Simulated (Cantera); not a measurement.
What does this Cantera script print?

```python
import numpy as np
import cantera as ct

gas_names = """
    N NO2
""".split()
cond_names = """
    BaO(s) BaO(L) Ba(cr) Ba(L)
""".split()


# ... load() reads the species with a 1 bar reference pressure and builds the phases ...
species = {s.name: s for s in load("nasa_gas.yaml", gas_names) + load("nasa_condensed.yaml", cond_names)}
# Each term lists the table entries of one substance; the one whose range holds T is used.
reactions = {
    'N(g) + 2 BaO = NO2(g) + 2 Ba':
        [(-1, ['N']), (-2, ['BaO(s)', 'BaO(L)']), (1, ['NO2']), (2, ['Ba(cr)', 'Ba(L)'])],
}


def pick(names, T):
    return next(species[n] for n in names if species[n].thermo.min_temp <= T <= species[n].thermo.max_temp)


results = []
for label, terms in reactions.items():
    print(label)
    print("     T/K   dH/kJ  dS/(J/K)   dG/kJ   log10 K")
    for T in [550, 600, 650, 700, 750, 800, 850]:
        used = [(nu, pick(names, T)) for nu, names in terms]
        dH = sum(nu * s.thermo.h(T) for nu, s in used) / 1e6
        dS = sum(nu * s.thermo.s(T) for nu, s in used) / 1e3
        dG = dH - T * dS / 1e3
        logK = -dG * 1e6 / (ct.gas_constant * T * np.log(10))
        results.append((label, T, dH, dS, dG, logK, [s.name for _, s in used]))
        print(f"{T:8g} {dH:8.1f} {dS:8.1f} {dG:8.1f} {logK:8.2f}")
```

It prints:

```
N(g) + 2 BaO = NO2(g) + 2 Ba
     T/K   dH/kJ  dS/(J/K)   dG/kJ   log10 K
     550    652.8     55.3    622.4   -59.11
     600    652.1     53.9    619.7   -53.95
     650    651.4     52.8    617.0   -49.58
     700    650.8     52.0    614.4   -45.85
     750    650.3     51.3    611.8   -42.61
     800    649.8     50.7    609.3   -39.78
     850    649.5     50.3    606.8   -37.29
```

Cantera with NASA thermochemical tables; ideal gases at 1 bar, condensed phases pure. Condensed species are held in their standard states even where they would react or evaporate.
